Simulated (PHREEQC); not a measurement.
Synthetic water in mg/L, 20 °C, pH 7.21, pe 0.5:

```csv
constituent,mg/L
Na,33.1
K,1.27
Ca,48
Mg,3.61
Cl,71.4
S(6) as SO4,10.6
Alkalinity as HCO3,113
Ba,0.498
Li,0.301
Mn(2),0.0492
```

Valence states are taken as typed.

Equilibrium calculation in PHREEQC: ion-association model, wateq4f.dat.

```
Item                           Result
--------------------  ---------------
ionic strength        0.00551 mol/kgw
charge-balance error            1.6 %
```

| species | molality | activity | log γ |
|---|---|---|---|
| Cl- | 0.00201 | 0.00186 | -0.035 |
| HCO3- | 0.00182 | 0.00169 | -0.033 |
| Na+ | 0.00144 | 0.00133 | -0.034 |
| Ca+2 | 0.00117 | 0.000859 | -0.133 |
| CO2 | 0.000251 | 0.000251 | 0.001 |
| Mg+2 | 0.000145 | 0.000107 | -0.131 |
| SO4-2 | 9.66e-5 | 7.09e-5 | -0.134 |
| Li+ | 4.34e-5 | 4.02e-5 | -0.033 |
| K+ | 3.25e-5 | 3.00e-5 | -0.035 |
| CaHCO3+ | 1.83e-5 | 1.70e-5 | -0.033 |
| CaSO4 | 1.16e-5 | 1.16e-5 | 0.001 |

Precipitation was switched off in this run. Saturation is exceeded, for instance for Barite; the values hold only as long as no solid forms.
